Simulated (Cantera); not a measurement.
# Reactions in the system Cr-N-O

Standard-state values (1 bar) from the NASA 1993 polynomials, evaluated with Cantera. Values are per mole of reaction as written; species without (g) are pure solids or liquids, kept so even where they would boil at 1 bar.

5 Cr2N + 3 NO(g) → 8 CrN + Cr2O3

```tsv
T (K)	ΔH° (kJ)	ΔS° (J/K)	ΔG° (kJ)	log10 K
300	-1719.4	-578.6	-1545.8	269.14
923	-1698.4	-532.4	-1207.0	68.30
1023	-1698.5	-532.5	-1153.7	58.91
1123	-1699.4	-533.4	-1100.4	51.18
1223	-1701.2	-534.9	-1047.0	44.72
1323	-1703.9	-537.0	-993.4	39.22
1423	-1707.4	-539.5	-939.6	34.49
1523	-1711.7	-542.4	-885.5	30.37
1623	-1716.8	-545.7	-831.1	26.75
1723	-1722.6	-549.2	-776.4	23.54
1823	-1729.2	-552.9	-721.3	20.67
```
